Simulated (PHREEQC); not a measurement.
Part of a PHREEQC output (ion-association model, wateq4f.dat) (species under 1e-09 mol/kgw left out):

```
Initial solution 1.

-----------------------------Solution composition------------------------------

	Elements           Molality       Moles

	B                 2.400e-02   2.400e-02
	Cl                1.020e-01   1.020e-01
	Cu(2)             5.100e-02   5.100e-02
	F                 9.600e-02   9.600e-02
	S(6)              8.900e-02   8.900e-02

----------------------------Description of solution----------------------------

                                       pH  =   0.970      Charge balance
                                       pe  =   4.000
                        Activity of water  =   0.993
                 Ionic strength (mol/kgw)  =   2.713e-01
                       Mass of water (kg)  =   1.000e+00
                 Total alkalinity (eq/kg)  =  -2.740e-01
                       Temperature (°C)  =  25.00
                  Electrical balance (eq)  =  -9.721e-11
 Percent error, 100*(Cat-|An|)/(Cat+|An|)  =  -0.00
                               Iterations  =   9
                                  Total H  = 1.112313e+02
                                  Total O  = 5.587064e+01

----------------------------Distribution of species----------------------------

                                               Log       Log       Log    mole V
   Species          Molality    Activity  Molality  Activity     Gamma  cm³/mol

   H+              1.365e-01   1.073e-01    -0.865    -0.970    -0.105      0.00
   H2O             5.551e+01   9.932e-01     1.744    -0.003     0.000     18.07
B             2.400e-02
   BF4-            2.070e-02   1.349e-02    -1.684    -1.870    -0.186     (0)
   H3BO3           2.516e-03   2.679e-03    -2.599    -2.572     0.027     (0)
   BF3OH-          6.952e-04   4.530e-04    -3.158    -3.344    -0.186     (0)
   BF2(OH)2-       8.675e-05   5.652e-05    -4.062    -4.248    -0.186     (0)
   BF(OH)3-        1.108e-07   7.217e-08    -6.956    -7.142    -0.186     (0)
Cl            1.020e-01
   Cl-             9.883e-02   6.805e-02    -1.005    -1.167    -0.162     (0)
   CuCl+           3.027e-03   2.105e-03    -2.519    -2.677    -0.158     (0)
   CuCl2           7.226e-05   7.692e-05    -4.141    -4.114     0.027     (0)
   CuCl3-          2.670e-08   1.857e-08    -7.573    -7.731    -0.158     (0)
Cu(2)         5.100e-02
   Cu+2            3.844e-02   1.149e-02    -1.415    -1.940    -0.524     (0)
   CuSO4           9.446e-03   1.005e-02    -2.025    -1.998     0.027     (0)
   CuCl+           3.027e-03   2.105e-03    -2.519    -2.677    -0.158     (0)
   CuCl2           7.226e-05   7.692e-05    -4.141    -4.114     0.027     (0)
   CuF+            1.923e-05   1.415e-05    -4.716    -4.849    -0.133     (0)
   CuCl3-          2.670e-08   1.857e-08    -7.573    -7.731    -0.158     (0)
   CuOH+           1.530e-09   1.064e-09    -8.815    -8.973    -0.158     (0)
F             9.600e-02
   BF4-            2.070e-02   1.349e-02    -1.684    -1.870    -0.186     (0)
   HF              1.023e-02   1.089e-02    -1.990    -1.963     0.027     (0)
   BF3OH-          6.952e-04   4.530e-04    -3.158    -3.344    -0.186     (0)
   H2F2            2.902e-04   3.089e-04    -3.537    -3.510     0.027     (0)
   F-              9.922e-05   6.768e-05    -4.003    -4.170    -0.166     (0)
   BF2(OH)2-       8.675e-05   5.652e-05    -4.062    -4.248    -0.186     (0)
   CuF+            1.923e-05   1.415e-05    -4.716    -4.849    -0.133     (0)
   HF2-            4.145e-06   2.827e-06    -5.383    -5.549    -0.166     (0)
   BF(OH)3-        1.108e-07   7.217e-08    -6.956    -7.142    -0.186     (0)
S(6)          8.900e-02
   HSO4-           6.313e-02   4.469e-02    -1.200    -1.350    -0.150     (0)
   SO4-2           1.642e-02   4.285e-03    -1.785    -2.368    -0.584     (0)
   CuSO4           9.446e-03   1.005e-02    -2.025    -1.998     0.027     (0)

------------------------------Saturation indices-------------------------------

  Phase               SI** log IAP   log K(298 K,   1 atm)

  Antlerite       -12.61     -4.32    8.29  Cu3(OH)4SO4
  Atacamite        -9.49     -2.15    7.34  Cu2(OH)3Cl
  Brochantite     -19.67     -4.33   15.34  Cu4(OH)6SO4
  Chalcanthite     -1.68     -4.32   -2.64  CuSO4:5H2O
  Cu(OH)2          -8.65     -0.01    8.64  Cu(OH)2
  CuF2             -9.66    -10.28   -0.62  CuF2
  CuF2:2H2O        -5.73    -10.28   -4.55  CuF2:2H2O
  CuOCuSO4        -15.84     -4.31   11.53  CuO:CuSO4
  CuSO4            -7.32     -4.31    3.01  CuSO4
  H2(g)            -9.94    -13.09   -3.15  H2
  H2O(g)           -1.51     -0.00    1.51  H2O
  Langite         -21.12     -4.33   16.79  Cu4(OH)6SO4:H2O
  Melanothallite   -8.00     -4.27    3.73  CuCl2
  O2(g)           -63.32    -66.21   -2.89  O2
  Tenorite         -7.62     -0.00    7.62  CuO

**For a gas, SI = log10(fugacity). Fugacity = pressure * phi / 1 atm.
  For ideal gases, phi = 1.
```

Problem. What share of the Cu does its main species hold, and what mean charge does dissolved Cu carry?

Solution. Cu+2 holds 75 % of the Cu; over all its species the charge per Cu is 1.57.

No solid was allowed to form. Real BF4- forms and hydrolyses slowly; the run takes it at equilibrium. Rows of some solids may be left out of the saturation table. The pe isn't typed and stays at its default of 4, so the indices of metals, sulfur and redox gases mean little.
